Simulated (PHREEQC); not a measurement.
## Hard or scaling water

A solution holds 0.32 mol SrCl2, 0.23 mol Na2SO4 and 0.71 mol NaCl per kg of water, at 25 °C. Closed to the air; pH follows from the charge balance.

The numbers come from PHREEQC with the ion-association model, wateq4f.dat.

No solid was allowed to form.

Task: Estimate the ionic strength, activity of water.

Result: ionic strength 1.92 mol/kgw; activity of water 0.950.

Task: In which forms is S present?

Result: SO4-2 37 %, SrSO4 33 %, NaSO4- 30 % of the S.

Saturation is exceeded, for instance for Celestite; the values hold only as long as no solid forms. The ionic strength is past about 0.7 mol/kgw, beyond the range of this activity model, so the values are rough.
